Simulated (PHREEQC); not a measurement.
Brackish or sea water (model solution)

A made-up water analysis in mg/L, 30 °C, pH 7.73, pe 12.7: Na 2060; K 21; Ca 437; Mg 29.1; Cl 7040; S(6) as SO4 874; Alkalinity as HCO3 1.1; Li 6.11; Si as SiO2 1.09; Ba 1.77; Sr 278; Zn 0.866; Pb 23.4.

Valence states are taken as typed.

The numbers come from PHREEQC with the ion-association model, phreeqc.dat.

Precipitation was switched off in this run.

**Question.** Estimate the specific conductance, charge-balance error.

**Answer.** specific conductance 19400 µS/cm; charge-balance error -28.8 %.

**Question.** In which forms is Si present?

**Answer.** H4SiO4 99 %, H3SiO4- 1.3 % of the Si.

Examples of supersaturated solids here: Pb(OH)2, Barite. Others may be too.
